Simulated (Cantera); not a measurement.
Cantera run:

```python
import numpy as np
import cantera as ct

gas_names = """
    C CF CF2 CF3 CF4 C2 C2F2 C2F4 C3 C4 C5 F F2
""".split()
cond_names = """
    C(gr)
""".split()


# ... load() reads the species with a 1 bar reference pressure and builds the phases ...
atoms = {
    'c-C4F8': {'C': 4, 'F': 8},
    'F2': {'F': 2},
}
top_T = {'C(gr)': 4500}  # K; cautious upper limits of use, not melting points


# ... equilibrate(T, P, feed) seeds the gas with the atoms and calls Mixture.equilibrate('TP', solver="vcs", rtol=1e-11, max_steps=5000) ...
results = []
feed = {'c-C4F8': 1, 'F2': 2.8}  # mol
T = 2900  # K
P = 1800  # Pa
mix = equilibrate(T, P, feed)
results.append((T, P, feed, dict(zip(mix.species_names, mix.species_moles))))
print(gas.report(threshold=0.0001))
for i in range(1, mix.n_phases):
    print(f"{mix.phase(i).name:16s} {mix.phase_moles(i):12.5e} mol")
```

Output:

```
       temperature   2900 K
          pressure   1800 Pa
           density   0.0017635 kg/m^3
  mean mol. weight   23.624 kg/kmol
   phase of matter   gas

                          1 kg             1 kmol
                     ---------------   ---------------
          enthalpy        5.7657e+06        1.3621e+08  J
   internal energy        4.7451e+06         1.121e+08  J
           entropy             11493         2.715e+05  J/K
    Gibbs function       -2.7563e+07       -6.5113e+08  J
 heat capacity c_p            1132.4             26752  J/K
 heat capacity c_v            780.47             18438  J/K

                      mass frac. Y      mole frac. X     chem. pot. / RT
                     ---------------   ---------------   ---------------
                 C        0.00053486          0.001052           -3.6165
                CF          0.098081           0.07472            -27.26
               CF2           0.24593           0.11618           -50.903
               CF3         0.0012118        0.00041485           -74.547
                C2        0.00058181        0.00057216           -7.2329
                C3         0.0087631         0.0057452           -10.849
                 F           0.64425            0.8011           -23.643
     [   +6 minor]        0.00063974        0.00021832

C(gr)             1.40995e+00 mol
```

Equilibrium computed with Cantera from the NASA thermochemical tables; the gas is ideal and each condensed phase is pure. The feed counts by its element totals alone.
